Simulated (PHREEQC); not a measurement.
Make-up at 25 °C: 0.27 mol ZnBr2, 0.0027 mol CaCl2, 0.00029 mol HCl and 0.00019 mol NaCl per kg of water. Closed to the air; pH follows from the charge balance.

Model: ion-association model, wateq4f.dat, run in PHREEQC.

Task: Give the saturation index SI = log(IAP/K) of Zn(OH)2-e (Zn(OH)2), Zincite(c) (ZnO), before anything precipitates. Which could form?

Result: Zn(OH)2-e -5.43; Zincite(c) -5.07. All of them are undersaturated. (pH 3.66.)

Ionic strength above about 0.7 mol/kgw puts this run outside the model's range.
